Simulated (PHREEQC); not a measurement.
Part of a PHREEQC output (Pitzer model, pitzer.dat) (species under 1e-09 mol/kgw left out):

```
Initial solution 1.

-----------------------------Solution composition------------------------------

	Elements           Molality       Moles

	Br                2.700e-01   2.700e-01
	C(4)              4.000e-02   4.000e-02
	Na                3.100e-01   3.100e-01
	Si                1.500e-04   1.500e-04

----------------------------Description of solution----------------------------

                                       pH  =   7.957      Charge balance
                                       pe  =   4.000
    Specific Conductance (µS/cm,  25°C)  = 28395
                        Density (g/cm³)  =   1.02040
                               Volume (L)  =   1.01053
                        Activity of water  =   0.990
                 Ionic strength (mol/kgw)  =   3.107e-01
                       Mass of water (kg)  =   1.000e+00
                 Total alkalinity (eq/kg)  =   4.000e-02
                       Total CO2 (mol/kg)  =   4.000e-02
                       Temperature (°C)  =  25.00
                  Electrical balance (eq)  =  -1.456e-12
 Percent error, 100*(Cat-|An|)/(Cat+|An|)  =  -0.00
                               Iterations  =  12
                         Gamma iterations  =   4
                      Osmotic coefficient  =   0.92009
                         Density of water  =   0.99704
                                  Total H  = 1.110517e+02
                                  Total O  = 5.562615e+01

----------------------------Distribution of species----------------------------

                                                    MacInnes  MacInnes
                                MacInnes       Log       Log       Log    mole V
   Species          Molality    Activity  Molality  Activity     Gamma  cm³/mol

   OH-             1.379e-06   9.073e-07    -5.860    -6.042    -0.182     -3.27
   H+              1.412e-08   1.104e-08    -7.850    -7.957    -0.107      0.00
   H2O             5.551e+01   9.898e-01     1.744    -0.004     0.000     18.07
Br            2.700e-01
   Br-             2.700e-01   1.869e-01    -0.569    -0.728    -0.160     25.12
C(4)          4.000e-02
   HCO3-           3.867e-02   2.867e-02    -1.413    -1.543    -0.130     25.76
   CO2             6.661e-04   7.022e-04    -3.176    -3.154     0.023     34.43
   CO3-2           6.614e-04   1.189e-04    -3.180    -3.925    -0.745     -1.59
Na            3.100e-01
   Na+             3.100e-01   2.265e-01    -0.509    -0.645    -0.136     -0.80
Si            1.500e-04
   H4SiO4          1.466e-04   1.518e-04    -3.834    -3.819     0.015     52.08
   H3SiO4-         3.389e-06   2.028e-06    -5.470    -5.693    -0.223     28.47

------------------------------Saturation indices-------------------------------

  Phase               SI** log IAP   log K(298 K,   1 atm)

  Chalcedony       -0.26     -3.81   -3.55  SiO2
  CO2(g)           -1.69     -3.15   -1.47  CO2
  H2O(g)           -1.51     -0.00    1.50  H2O
  Nahcolite        -1.78    -12.53  -10.74  NaHCO3
  Natron           -4.43     -5.26   -0.82  Na2CO3:10H2O
  Quartz            0.17     -3.81   -3.98  SiO2
  SiO2(a)          -1.15     -3.81   -2.66  SiO2
  Trona            -6.37    -17.75  -11.38  Na3H(CO3)2:2H2O

**For a gas, SI = log10(fugacity). Fugacity = pressure * phi / 1 atm.
  For ideal gases, phi = 1.
```

Question: What share of the C does its main species hold, and what mean charge does dissolved C carry?

Answer: HCO3- holds 97 % of the C; over all its species the charge per C is -1.00.

No solid was allowed to form. Rows of some solids may be left out of the saturation table. The pe isn't typed and stays at its default of 4, so the indices of metals, sulfur and redox gases mean little.
